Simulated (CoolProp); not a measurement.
Diethyl ether at 292.82 K and 0.0396 MPa is compressed adiabatically to 0.0681 MPa with isentropic efficiency 0.9. Each further row changes one setting.

The numbers come from the reference Helmholtz-energy equation of state, Thol 2014 in CoolProp.

```csv
case,work (kJ/kg),final temperature (K),final density (kg/m³)
as stated,19.7,?,?
efficiency 1,?,?,2.06
efficiency 0.65,?,310.2,2.02
```

**Question.** Some entries are withheld; supply them.

**Answer.** 
- as stated, final temperature (K): 305.7
- as stated, final density (kg/m³): 2.05
- efficiency 1, work (kJ/kg): 17.7
- efficiency 1, final temperature (K): 304.6
- efficiency 0.65, work (kJ/kg): 27.2
